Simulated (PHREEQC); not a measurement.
Part of a PHREEQC output (ion-association model, phreeqc.dat) (species under 1e-09 mol/kgw left out):

```
Initial solution 1.

-----------------------------Solution composition------------------------------

	Elements           Molality       Moles

	C(4)              1.409e-01   1.409e-01  Equilibrium with CO2(g)
	K                 5.100e-01   5.100e-01
	Na                5.500e-02   5.500e-02
	P                 1.700e-01   1.700e-01

----------------------------Description of solution----------------------------

                                       pH  =   9.845      Charge balance
                                       pe  =   4.000
    Specific Conductance (µS/cm,  25°C)  = 38400
                        Density (g/cm³)  =   1.03398
                               Volume (L)  =   1.01166
                        Activity of water  =   0.986
                 Ionic strength (mol/kgw)  =   7.542e-01
                       Mass of water (kg)  =   1.000e+00
                 Total alkalinity (eq/kg)  =   3.950e-01
                       Total CO2 (mol/kg)  =   1.409e-01
                       Temperature (°C)  =  25.00
                  Electrical balance (eq)  =  -5.098e-12
 Percent error, 100*(Cat-|An|)/(Cat+|An|)  =  -0.00
                               Iterations  =  10
                                  Total H  = 1.112394e+02
                                  Total O  = 5.660896e+01

----------------------------Distribution of species----------------------------

                                               Log       Log       Log    mole V
   Species          Molality    Activity  Molality  Activity     Gamma  cm³/mol

   OH-             1.163e-04   6.984e-05    -3.934    -4.156    -0.222     -2.50
   H2O             5.551e+01   9.857e-01     1.744    -0.006     0.000     18.07
C(4)          1.409e-01
   CO3-2           6.800e-02   1.365e-02    -1.167    -1.865    -0.697     -1.76
   HCO3-           6.212e-02   4.158e-02    -1.207    -1.381    -0.174     27.21
   NaCO3-          1.016e-02   7.677e-03    -1.993    -2.115    -0.122      3.30
   NaHCO3          5.936e-04   7.062e-04    -3.226    -3.151     0.075      1.80
   CO2             1.139e-05   1.355e-05    -4.944    -4.868     0.075     34.43
K             5.100e-01
   K+              4.874e-01   3.003e-01    -0.312    -0.522    -0.210      9.71
   KHPO4-          2.264e-02   1.515e-02    -1.645    -1.819    -0.174     39.76
Na            5.500e-02
   Na+             4.197e-02   3.021e-02    -1.377    -1.520    -0.143     -0.45
   NaCO3-          1.016e-02   7.677e-03    -1.993    -2.115    -0.122      3.30
   NaHPO4-         2.277e-03   1.524e-03    -2.643    -2.817    -0.174     87.08
   NaHCO3          5.936e-04   7.062e-04    -3.226    -3.151     0.075      1.80
P             1.700e-01
   HPO4-2          1.391e-01   2.588e-02    -0.857    -1.587    -0.730      9.87
   KHPO4-          2.264e-02   1.515e-02    -1.645    -1.819    -0.174     39.76
   PO4-3           5.942e-03   8.168e-05    -2.226    -4.088    -1.862    -16.88
   NaHPO4-         2.277e-03   1.524e-03    -2.643    -2.817    -0.174     87.08
   H2PO4-          8.896e-05   5.955e-05    -4.051    -4.225    -0.174     34.85

------------------------------Saturation indices-------------------------------

  Phase               SI** log IAP   log K(298 K,   1 atm)

  CO2(g)           -3.40     -4.87   -1.47  CO2	 Pressure   0.0 atm, phi 1.000
  H2(g)           -27.74    -30.84   -3.10  H2
  H2O(g)           -1.51     -0.01    1.50  H2O
  O2(g)           -27.82    -30.71   -2.89  O2

**For a gas, SI = log10(fugacity). Fugacity = pressure * phi / 1 atm.
  For ideal gases, phi = 1.
```

Problem. What share of the P does its main species hold, and what mean charge does dissolved P carry?

Solution. HPO4-2 holds 82 % of the P; over all its species the charge per P is -1.89.

No solid was allowed to form. The ionic strength is past about 0.7 mol/kgw, beyond the range of this activity model, so the values are rough. Species that the database lacks are ignored. Rows of some solids may be left out of the saturation table. The pe isn't typed and stays at its default of 4, so the indices of metals, sulfur and redox gases mean little. The printed conductance leaves out ions that have no diffusion coefficient in the database.
